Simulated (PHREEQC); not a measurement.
Nickel, zinc or cadmium bath: speciation

Dissolve 17 mmol/kgw ZnSO4 and 17 mmol/kgw FeSO4 at 25 °C. Closed to the air; pH follows from the charge balance.

Computed with PHREEQC (ion-association model, wateq4f.dat).

Give the saturation index SI = log(IAP/K) of Goslarite (ZnSO4:7H2O), Zn(OH)2-a (Zn(OH)2), Zn4(OH)6SO4 (Zn4(OH)6SO4), Zn(OH)2-e (Zn(OH)2), before anything precipitates. Which could form?

Goslarite -2.57; Zn(OH)2-a -3.38; Zn4(OH)6SO4 -5.73; Zn(OH)2-e -2.43. All of them are undersaturated. (pH 5.74.)

A positive SI says that a solid can form, not how fast.
